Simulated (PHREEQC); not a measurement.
PHREEQC input (ion-association model, wateq4f.dat):

```
SOLUTION 1
  temp 75
  units mol/kgw
  pH 7 charge
  S(6) 0.073095
  Cu(2) 0.073
END
```

Output (species under 1e-08 mol/kgw left out):

```
Initial solution 1.

-----------------------------Solution composition------------------------------

	Elements           Molality       Moles

	Cu(2)             7.300e-02   7.300e-02
	S(6)              7.310e-02   7.310e-02

----------------------------Description of solution----------------------------

                                       pH  =   4.050      Charge balance
                                       pe  =   4.000
                        Activity of water  =   0.998
                 Ionic strength (mol/kgw)  =   1.508e-01
                       Mass of water (kg)  =   1.000e+00
                 Total alkalinity (eq/kg)  =  -1.900e-04
                       Temperature (°C)  =  75.00
                  Electrical balance (eq)  =  -4.272e-11
 Percent error, 100*(Cat-|An|)/(Cat+|An|)  =  -0.00
                               Iterations  =   8
                                  Total H  = 1.110134e+02
                                  Total O  = 5.579898e+01

----------------------------Distribution of species----------------------------

                                               Log       Log       Log    mole V
   Species          Molality    Activity  Molality  Activity     Gamma  cm³/mol

   H+              1.123e-04   8.910e-05    -3.949    -4.050    -0.101      0.00
   H2O             5.551e+01   9.981e-01     1.744    -0.001     0.000     18.48
Cu(2)         7.300e-02
   Cu+2            3.752e-02   1.211e-02    -1.426    -1.917    -0.491     (0)
   CuSO4           3.509e-02   3.633e-02    -1.455    -1.440     0.015     (0)
   Cu2(OH)2+2      1.914e-04   5.656e-05    -3.718    -4.247    -0.529     (0)
   CuOH+           1.890e-06   1.357e-06    -5.724    -5.867    -0.144     (0)
   Cu(OH)2         3.068e-08   3.176e-08    -7.513    -7.498     0.015     (0)
S(6)          7.310e-02
   SO4-2           3.754e-02   1.093e-02    -1.425    -1.961    -0.536     (0)
   CuSO4           3.509e-02   3.633e-02    -1.455    -1.440     0.015     (0)
   HSO4-           4.625e-04   3.366e-04    -3.335    -3.473    -0.138     (0)

------------------------------Saturation indices-------------------------------

  Phase               SI** log IAP   log K(348 K,   1 atm)

  Antlerite         0.20      8.49    8.29  Cu3(OH)4SO4
  Brochantite      -0.67     14.67   15.34  Cu4(OH)6SO4
  Chalcanthite     -1.39     -3.88   -2.49  CuSO4:5H2O
  Cu(OH)2          -0.85      6.18    7.03  Cu(OH)2
  CuOCuSO4         -5.48      2.30    7.79  CuO:CuSO4
  CuSO4            -4.98     -3.88    1.10  CuSO4
  H2(g)           -16.10    -19.44   -3.34  H2
  H2O(g)           -0.40     -0.00    0.40  H2O
  Langite           2.05     14.67   12.62  Cu4(OH)6SO4:H2O
  O2(g)           -36.59    -39.69   -3.10  O2
  Tenorite          0.17      6.18    6.02  CuO

**For a gas, SI = log10(fugacity). Fugacity = pressure * phi / 1 atm.
  For ideal gases, phi = 1.
```

Precipitation was switched off in this run. The solution is supersaturated, for example in Tenorite (slow to form), so a real one may precipitate; this is no full list. Constants without temperature data keep their 25 °C values here. Rows of some solids may be left out of the saturation table. The pe isn't typed and stays at its default of 4, so the indices of metals, sulfur and redox gases mean little. Solids whose constants lack an enthalpy keep their 25 °C log K in the table.
